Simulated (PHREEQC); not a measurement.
Part of a PHREEQC output (Pitzer model, pitzer.dat) (species under 1e-09 mol/kgw left out):

```
Initial solution 1.

-----------------------------Solution composition------------------------------

	Elements           Molality       Moles

	B                 2.400e-02   2.400e-02
	Cl                6.080e+00   6.080e+00
	Mg                2.600e+00   2.600e+00
	Na                8.920e-01   8.920e-01

----------------------------Description of solution----------------------------

                                       pH  =   6.544      Charge balance
                                       pe  =   4.000
    Specific Conductance (µS/cm,  25°C)  = 147060
                        Density (g/cm³)  =   1.19760
                               Volume (L)  =   1.08629
                        Activity of water  =   0.722
                 Ionic strength (mol/kgw)  =   8.672e+00
                       Mass of water (kg)  =   1.000e+00
                 Total alkalinity (eq/kg)  =   1.200e-02
                       Temperature (°C)  =  25.00
                  Electrical balance (eq)  =   5.168e-10
 Percent error, 100*(Cat-|An|)/(Cat+|An|)  =   0.00
                               Iterations  =  20
                         Gamma iterations  =   7
                      Osmotic coefficient  =   1.88578
                         Density of water  =   0.99704
                                  Total H  = 1.110961e+02
                                  Total O  = 5.559007e+01

----------------------------Distribution of species----------------------------

                                                    MacInnes  MacInnes
                                MacInnes       Log       Log       Log    mole V
   Species          Molality    Activity  Molality  Activity     Gamma  cm³/mol

   OH-             7.233e-07   2.556e-08    -6.141    -7.592    -1.452      8.09
   H+              1.929e-08   2.859e-07    -7.715    -6.544     1.171      0.00
   H2O             5.551e+01   7.220e-01     1.744    -0.141     0.000     18.07
B             2.400e-02
   B(OH)3          1.208e-02   3.073e-02    -1.918    -1.512     0.405     39.23
   MgB(OH)4+       9.892e-03   6.384e-02    -2.005    -1.195     0.810     (0)
   B(OH)4-         1.886e-03   4.476e-05    -2.724    -4.349    -1.625     (0)
   B3O3(OH)4-      3.399e-05   5.771e-06    -4.469    -5.239    -0.770     (0)
   B4O5(OH)4-2     9.684e-06   2.128e-09    -5.014    -8.672    -3.658     (0)
Cl            6.080e+00
   Cl-             6.080e+00   4.142e+00     0.784     0.617    -0.167     20.44
Mg            2.600e+00
   Mg+2            2.590e+00   5.692e+01     0.413     1.755     1.342    -16.62
   MgB(OH)4+       9.892e-03   6.384e-02    -2.005    -1.195     0.810     (0)
   MgOH+           1.679e-04   2.232e-04    -3.775    -3.651     0.123     (0)
Na            8.920e-01
   Na+             8.920e-01   3.118e+00    -0.050     0.494     0.544      1.79

------------------------------Saturation indices-------------------------------

  Phase               SI** log IAP   log K(298 K,   1 atm)

  Bischofite       -2.45      2.14    4.59  MgCl2:6H2O
  Borax            -5.15      7.32   12.46  Na2(B4O5(OH)4):8H2O
  Boric_acid,s     -1.48     -1.51   -0.03  B(OH)3
  Brucite          -2.55    -13.43  -10.88  Mg(OH)2
  H2O(g)           -1.64     -0.14    1.50  H2O
  Halite           -0.47      1.11    1.58  NaCl
  MgCl2_2H2O      -11.85      2.71   14.56  MgCl2:2H2O
  MgCl2_4H2O       -4.55      2.42    6.98  MgCl2:4H2O
  NaB5O8:5H2O      -6.14     -0.24    5.89  NaB5O8:5H2O
  NaBO2:4H2O       -4.47      5.10    9.57  NaBO2:4H2O

**For a gas, SI = log10(fugacity). Fugacity = pressure * phi / 1 atm.
  For ideal gases, phi = 1.
```

Q: What share of the B does its main species hold, and what mean charge does dissolved B carry?

A: B(OH)3 holds 50 % of the B; over all its species the charge per B is 0.33.

No solid was allowed to form. Species that the database lacks are ignored. In brines, pH and single-ion activities rest on the MacInnes convention. Rows of some solids may be left out of the saturation table. The pe isn't typed and stays at its default of 4, so the indices of metals, sulfur and redox gases mean little.
